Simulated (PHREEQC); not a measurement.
PHREEQC input (ion-association model, phreeqc.dat):

```
SOLUTION 1
  temp 25
  units mmol/kgw
  pH 7 charge
  S(6) 17.4
  Zn 3.4
END
```

Output (species under 1e-12 mol/kgw left out):

```
Initial solution 1.

-----------------------------Solution composition------------------------------

	Elements           Molality       Moles

	S(6)              1.740e-02   1.740e-02
	Zn                3.400e-03   3.400e-03

----------------------------Description of solution----------------------------

                                       pH  =   1.763      Charge balance
                                       pe  =   4.000
    Specific Conductance (µS/cm,  25°C)  = 7722
                        Density (g/cm³)  =   0.99854
                               Volume (L)  =   1.00338
                        Activity of water  =   0.999
                 Ionic strength (mol/kgw)  =   3.466e-02
                       Mass of water (kg)  =   1.000e+00
                 Total alkalinity (eq/kg)  =  -2.800e-02
                       Temperature (°C)  =  25.00
                  Electrical balance (eq)  =   2.186e-15
 Percent error, 100*(Cat-|An|)/(Cat+|An|)  =   0.00
                               Iterations  =   9
                                  Total H  = 1.110404e+02
                                  Total O  = 5.557582e+01

----------------------------Distribution of species----------------------------

                                               Log       Log       Log    mole V
   Species          Molality    Activity  Molality  Activity     Gamma  cm³/mol

   H+              1.985e-02   1.724e-02    -1.702    -1.763    -0.061      0.00
   H2O             5.551e+01   9.993e-01     1.744    -0.000     0.000     18.07
S(6)          1.740e-02
   HSO4-           8.146e-03   6.858e-03    -2.089    -2.164    -0.075     40.42
   SO4-2           8.019e-03   4.091e-03    -2.096    -2.388    -0.292     15.10
   ZnSO4           1.090e-03   1.098e-03    -2.963    -2.959     0.003     21.71
   Zn(SO4)2-2      7.271e-05   3.653e-05    -4.138    -4.437    -0.299    -12.30
Zn            3.400e-03
   Zn+2            2.238e-03   1.145e-03    -2.650    -2.941    -0.291    -24.93
   ZnSO4           1.090e-03   1.098e-03    -2.963    -2.959     0.003     21.71
   Zn(SO4)2-2      7.271e-05   3.653e-05    -4.138    -4.437    -0.299    -12.30
   ZnOH+           8.645e-11   7.278e-11   -10.063   -10.138    -0.075     (0)

------------------------------Saturation indices-------------------------------

  Phase               SI** log IAP   log K(298 K,   1 atm)

  H2(g)           -11.58    -14.68   -3.10  H2
  H2O(g)           -1.50     -0.00    1.50  H2O
  O2(g)           -60.13    -63.03   -2.89  O2
  Zn(OH)2(e)      -10.91      0.59   11.50  Zn(OH)2

**For a gas, SI = log10(fugacity). Fugacity = pressure * phi / 1 atm.
  For ideal gases, phi = 1.
```

This is a speciation only: nothing precipitates in the calculation. Complexes and solids missing from the database can't appear. Rows of some solids may be left out of the saturation table. The pe isn't typed and stays at its default of 4, so the indices of metals, sulfur and redox gases mean little.
